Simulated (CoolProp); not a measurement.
A simple Rankine cycle with R1234ze(E): condensing at 313.15 K, boiler at 2.29 MPa, turbine inlet 364.5 K, turbine efficiency 0.7, pump efficiency 0.8, no recuperator. Each further row changes one setting.

Model: reference Helmholtz-energy equation of state, Thol 2016, in CoolProp.

```json
[
 {"case": "as stated", "thermal efficiency (%)": "7.0", "net work (kJ/kg)": "12.6", "heat in (kJ/kg)": "180", "turbine exit temperature (K)": "[?]", "volume ratio over the turbine": "3.51"},
 {"case": "turbine inlet 384.5 K", "thermal efficiency (%)": "7.1", "net work (kJ/kg)": "14.8", "heat in (kJ/kg)": "[?]", "turbine exit temperature (K)": "349.9", "volume ratio over the turbine": "3.28"},
 {"case": "condensing temperature 305.15 K", "thermal efficiency (%)": "8.1", "net work (kJ/kg)": "15.6", "heat in (kJ/kg)": "[?]", "turbine exit temperature (K)": "319.4", "volume ratio over the turbine": "4.44"},
 {"case": "boiler pressure 1.6 MPa", "thermal efficiency (%)": "5.1", "net work (kJ/kg)": "10.0", "heat in (kJ/kg)": "195", "turbine exit temperature (K)": "[?]", "volume ratio over the turbine": "2.20"},
 {"case": "turbine efficiency 0.6", "thermal efficiency (%)": "5.9", "net work (kJ/kg)": "10.6", "heat in (kJ/kg)": "180", "turbine exit temperature (K)": "327.3", "volume ratio over the turbine": "3.55"}
]
```

**Question.** Complete the blanks.

**Answer.** 
- as stated, turbine exit temperature (K): 325.3
- turbine inlet 384.5 K, heat in (kJ/kg): 208
- condensing temperature 305.15 K, heat in (kJ/kg): 191
- boiler pressure 1.6 MPa, turbine exit temperature (K): 342.4
